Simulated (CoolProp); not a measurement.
The fluid at 293.15 K and 0.665 MPa is throttled through a valve to 0.0714 MPa with no heat exchange. The same conditions are run with several fluids, on thermodynamics alone (safety and materials aside).

Computed with CoolProp (reference Helmholtz-energy equation of state of each fluid (cyclohexane: Zhou 2014; n-octane: Beckmüller 2019; o-xylene: Zhou 2012; R1234ze(Z): Akasaka 2019; p-xylene: Zhou 2012)).

```tsv
fluid	temperature change (K)	final phase	final density (kg/m³)
cyclohexane	+0.3	liquid	778
n-octane	+0.3	liquid	702
o-xylene	+0.3	liquid	880
R1234ze(Z)	-18.9	two-phase, vapour fraction 0.107	33.9
p-xylene	+0.3	liquid	861
```
